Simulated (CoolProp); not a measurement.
A single-stage vapour-compression cycle with 1-butene: evaporating at 225.15 K (dew point), condensing at 253.15 K (bubble point), superheat 8 K, subcooling 5 K, compressor efficiency 0.9, no pressure losses. Each further row changes one setting.

Model: reference Helmholtz-energy equation of state, Lemmon 2005, in CoolProp. It is a short technical equation, of lower accuracy than the large ones.

| case | cooling COP | pressure ratio | discharge temperature (K) | refrigerating effect (kJ/kg) | volumetric capacity (kJ/m³) |
|---|---|---|---|---|---|
| as stated | 6.76 | 4.11 | 277.3 | 392 | 160 |
| evaporating temperature 230.15 K | 8.55 | ? | 273.6 | ? | ? |
| condensing temperature 248.15 K | ? | ? | ? | 402 | 165 |
| subcooling 10 K | ? | 4.11 | 277.3 | 402 | 165 |
| superheat 18 K | ? | 4.11 | 287.7 | 405 | 159 |
| compressor efficiency 0.8 | 6.01 | 4.11 | 282.2 | 392 | 160 |

Task: Complete the blanks.

Result: 
- evaporating temperature 230.15 K, pressure ratio: 3.10
- evaporating temperature 230.15 K, refrigerating effect (kJ/kg): 398
- evaporating temperature 230.15 K, volumetric capacity (kJ/m³): 212
- condensing temperature 248.15 K, cooling COP: 8.36
- condensing temperature 248.15 K, pressure ratio: 3.28
- condensing temperature 248.15 K, discharge temperature (K): 270.1
- subcooling 10 K, cooling COP: 6.94
- superheat 18 K, cooling COP: 6.70
